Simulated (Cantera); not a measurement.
Feed: 1 mol CH4, 0.024 mol CO2, 4.2 mol N2, equilibrated at 100 Torr.

Cantera equilibrium calculation (NASA polynomials, part measured and part estimated; ideal gas, pure solids and liquids). Candidate condensed phases: C, C6H6, C7H8, C8H18, H2O; 136 gas species. Equilibrium is a limit: real reactors are often held back by kinetics, nucleation or transport. All values below are at 1400 K.

Base state: N2 0.672, H2 0.320, CO 0.00768, HCN 0.000230, CH4 5.89e-5 (mole fractions); condensed: C(graphite).

Q: What changes in the equilibrium state with this change: CO2 from 0.024 to 3.8 mol?

A: 
| species | before | after |
|---|---|---|
| N2 | 0.672 | 0.382 |
| CO | 0.00768 | 0.281 |
| CO2 | 1.35e-8 | 0.155 |
| H2 | 0.320 | 0.0826 |
| H2O | 1.22e-6 | 0.0992 |
| CH4 | 5.89e-5 | <1e-9 |
| HCN | 0.000230 | 1.02e-8 |
| C(graphite), mol | 0.974 | 0 |
